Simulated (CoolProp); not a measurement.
A single-stage vapour-compression cycle with the fluid: evaporating at 303.15 K (dew point), condensing at 340.15 K (bubble point), superheat 0 K, subcooling 5 K, compressor efficiency 0.85, no pressure losses. The same conditions are run with several fluids, on thermodynamics alone (safety and materials aside).

The numbers come from the reference Helmholtz-energy equation of state of each fluid (chloromethane (R40): Thol 2014; R236EA: Rui 2013; methanol: de Reuck 1993; CH2F2 (R32): Tillner-Roth 1997; R1234yf: Lemmon 2022; benzene: Thol 2012) in CoolProp.

Q: Rank chloromethane (R40), R236EA, methanol, CH2F2 (R32), R1234yf, benzene by cooling COP, highest first.

A: benzene (6.49), methanol (6.42), chloromethane (R40) (6.10), R236EA (5.83), R1234yf (5.20), CH2F2 (R32) (5.03)

| fluid | pressure ratio | discharge temperature (K) | refrigerating effect (kJ/kg) | volumetric capacity (kJ/m³) |
|---|---|---|---|---|
| chloromethane (R40) | 2.51 | 372.7 | 313 | 4740 |
| R236EA | 2.97 | 340.2 | 111 | 1790 |
| methanol | 5.10 | 404.9 | 1080 | 308 |
| CH2F2 (R32) | 2.37 | 367.2 | 191 | 10400 |
| R1234yf | 2.45 | 341.2 | 93.3 | 4080 |
| benzene | 4.18 | 353.8 | 372 | 185 |

The compression ends wet for: R236EA.
